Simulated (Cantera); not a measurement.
Stirred combustor or abatement burner

A perfectly stirred reactor is fed with 8.98 % CH4, 19.1 % O2, 71.9 % N2, at 500000 Pa; it is adiabatic with a 775 K inlet, and is followed from long to short residence time, starting on the burning branch (τ in s: 0.37, 0.12, 0.042, 0.014, 0.0047, 0.0016, 0.00054, 0.00018, 6.1e-05, 2e-05, 6.9e-06).

Detailed kinetics in Cantera: GRI-Mech 3.0 (53 species, 325 reactions).

```
τ (s)    T (K)     x CH4    x O2    x N2O    x C2H4   x CH2CO   x H2O2    x HO2
-------  -----  --------  ------  -------  --------  --------  -------  -------
0.37      2471   1.05e-7  0.0138  6.29e-7    <1e-12  3.33e-11  2.98e-7  3.37e-6
0.12      2471   3.22e-7  0.0139  6.33e-7  1.60e-12  1.03e-10  3.00e-7  3.40e-6
0.042     2471   9.08e-7  0.0142  6.40e-7  1.26e-11  2.93e-10  3.03e-7  3.46e-6
0.014     2470   2.63e-6  0.0148  6.53e-7  1.04e-10  8.91e-10  3.11e-7  3.62e-6
0.0047    2466   7.37e-6  0.0157  6.61e-7  7.84e-10   2.81e-9  3.24e-7  3.92e-6
0.0016    2451   1.94e-5  0.0171  6.64e-7   4.91e-9   9.44e-9  3.44e-7  4.48e-6
0.00054   2415   4.77e-5  0.0192  6.57e-7   2.42e-8   3.38e-8  3.85e-7  5.74e-6
0.00018   2352  0.000113  0.0225  6.23e-7   9.61e-8   1.20e-7  4.73e-7  8.76e-6
6.1e-5    2265  0.000271  0.0270  5.61e-7   3.69e-7   4.20e-7  6.28e-7  1.53e-5
2.0e-5    2148  0.000804  0.0347  4.73e-7   2.16e-6   2.03e-6  9.05e-7  3.09e-5
6.9e-6     775    0.0898   0.191   <1e-12    <1e-12    <1e-12   <1e-12   <1e-12
```
x: mole fraction; the columns are a selection and need not sum to one.
